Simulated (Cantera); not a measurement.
Input (Python, Cantera) and output of one run.

```python
import numpy as np
import cantera as ct

gas_names = """
    O2 F2
""".split()
cond_names = """
    Cu(cr) CuF2(s) CuO(s) Cu2O(s)
""".split()


# ... load() reads the species with a 1 bar reference pressure and builds the phases ...
species = {s.name: s for s in load("nasa_gas.yaml", gas_names) + load("nasa_condensed.yaml", cond_names)}
T = 725
g = {n: (s.thermo.h(T) - T * s.thermo.s(T)) / (ct.gas_constant * T * np.log(10)) for n, s in species.items()}
valid = cond_names  # the entries whose range holds T


def stable(la, lb):
    # potentials (over RT ln 10) of the two non-metals from log10 p(O2) and log10 p(F2) in bar
    mu = {}
    mu["O"] = (g["O2"] + la) / 2
    mu["F"] = (g["F2"] + lb) / 2
    cost = {}
    for n in valid:
        c = species[n].composition
        cost[n] = (g[n] - sum(c.get(e, 0) * m for e, m in mu.items())) / c["Cu"]
    return min(cost, key=cost.get)


results = []
for lb in [0, -3.6, -7.3, -10.9, -14.5, -18.2, -21.8, -25.5, -29.1, -32.7, -36.4, -40]:
    row = [stable(la, lb) for la in [-39, -36, -33, -30, -27, -24, -21, -18, -15, -12, -9, -6, -3, 0]]
    results.append(row)
    print(f"{lb:6.1f}  " + " ".join(f"{valid.index(n):x}" for n in row))
print("key: " + ", ".join(f"{i:x} {n}" for i, n in enumerate(valid)))
```

Output:

```
   0.0  1 1 1 1 1 1 1 1 1 1 1 1 1 1
  -3.6  1 1 1 1 1 1 1 1 1 1 1 1 1 1
  -7.3  1 1 1 1 1 1 1 1 1 1 1 1 1 1
 -10.9  1 1 1 1 1 1 1 1 1 1 1 1 1 1
 -14.5  1 1 1 1 1 1 1 1 1 1 1 1 1 1
 -18.2  1 1 1 1 1 1 1 1 1 1 1 1 1 1
 -21.8  1 1 1 1 1 1 1 1 1 1 1 1 1 1
 -25.5  1 1 1 1 1 1 1 1 1 1 1 1 1 2
 -29.1  1 1 1 1 1 1 1 1 1 1 2 2 2 2
 -32.7  0 0 0 0 0 0 0 0 3 3 2 2 2 2
 -36.4  0 0 0 0 0 0 0 0 3 3 2 2 2 2
 -40.0  0 0 0 0 0 0 0 0 3 3 2 2 2 2
key: 0 Cu(cr), 1 CuF2(s), 2 CuO(s), 3 Cu2O(s)
```

Cantera with NASA thermochemical tables; ideal gases at 1 bar, condensed phases pure.
